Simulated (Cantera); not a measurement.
Feed: 1 mol Fe, 12 mol NH3, 17 mol CO, 0.16 mol H2S, at 1377 °C and 1.33 mbar.

These are equilibrium values from Cantera (NASA tables, ideal gas, pure condensed phases), not measurements of a reactor. Candidate condensed phases: C, C6H6, C7H8, C8H18, Fe, Fe(CO)5, FeO, Fe(OH)2, Fe(OH)3, FeS, FeSO4, FeS2, Fe2O3, Fe2(SO4)3, Fe3O4, H2O, H2SO4, S; 154 gas species. Equilibrium is a limit: real reactors are often held back by kinetics, nucleation or transport.

Base state: H2 0.437, CO 0.411, N2 0.145, Fe 0.00203, H 0.00165, S2 0.00103, H2S 0.000959, SH 0.000589 (mole fractions); condensed: Fe(γ).

### Question
What changes in the equilibrium state with this change: pressure from 1.33 mbar to 0.370 bar?

### Answer
```
species       before     after
----------  --------  --------
H2             0.437     0.437
CO             0.411     0.413
N2             0.145     0.146
H2S         0.000959   0.00343
Fe           0.00203   7.30e-6
H            0.00165   9.88e-5
CH4          1.37e-9   2.08e-5
S           0.000174   2.24e-6
HCN          2.82e-6  0.000155
S2           0.00103   4.73e-5
CO2          1.11e-5   5.69e-5
Fe(γ), mol     0.916     1.000
```

### Question
What changes in the equilibrium state with this change: temperature from 1377 °C to 1000 °C?

### Answer
| species | before | after |
|---|---|---|
| H2 | 0.437 | 0.438 |
| CO | 0.411 | 0.413 |
| N2 | 0.145 | 0.146 |
| Fe | 0.00203 | 3.73e-7 |
| H2S | 0.000959 | 0.00273 |
| H | 0.00165 | 1.29e-5 |
| S | 0.000174 | 6.45e-7 |
| CS | 2.63e-5 | 1.72e-6 |
| Fe(γ), mol | 0.916 | 0.977 |
| FeS(s), mol | 0 | 0.0232 |
Metal and sulfide melt together well below either melting point, which pure phases cannot show. Mutual solubility and eutectic melting of coexisting phases are not modelled. FeS: taken at fixed stoichiometry. Gases not in the tables: S3 to S7.

### Question
What changes in the equilibrium state with this change: temperature from 1377 °C to 852 °C?

### Answer
```json
[
 {"species": "H2", "before": "0.437", "after": "0.440"},
 {"species": "CO", "before": "0.411", "after": "0.413"},
 {"species": "N2", "before": "0.145", "after": "0.146"},
 {"species": "Fe", "before": "0.00203", "after": "2.52e-9"},
 {"species": "S", "before": "0.000174", "after": "6.15e-9"},
 {"species": "H", "before": "0.00165", "after": "8.07e-7"},
 {"species": "Fe(γ), mol", "before": "0.916", "after": "0"},
 {"species": "Fe(α), mol", "before": "0", "after": "0.892"},
 {"species": "FeS(s), mol", "before": "0", "after": "0.108"}
]
```
Mutual solubility and eutectic melting of coexisting phases are not modelled. FeS: taken at fixed stoichiometry.
